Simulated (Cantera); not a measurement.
Source: NASA polynomial tables (part measured, part estimated), evaluated in Cantera. Values are per mole of reaction as written; species without (g) are pure solids or liquids, kept so even where they would boil at 1 bar. TiO: taken at fixed stoichiometry.

Ti2O3 ⇌ 2 TiO + O(g)

| T (K) | ΔH° (kJ) | ΔS° (J/K) | ΔG° (kJ) | log10 K |
|---|---|---|---|---|
| 300 | 684.7 | 153.1 | 638.7 | -111.21 |
| 898 | … | … | … | … |
| 998 | … | … | … | … |
| 1098 | … | … | … | … |
| 1198 | 675.5 | 138.9 | 509.1 | -22.20 |
| 1298 | 683.8 | 145.4 | 495.0 | -19.92 |

Task: Complete the blanks.

Result: 
- 898, ΔH° (kJ): 677.3
- 898, ΔS° (J/K): 140.6
- 898, ΔG° (kJ): 551.0
- 898, log10 K: -32.05
- 998, ΔH° (kJ): 676.5
- 998, ΔS° (J/K): 139.8
- 998, ΔG° (kJ): 537.0
- 998, log10 K: -28.10
- 1098, ΔH° (kJ): 675.9
- 1098, ΔS° (J/K): 139.2
- 1098, ΔG° (kJ): 523.0
- 1098, log10 K: -24.88
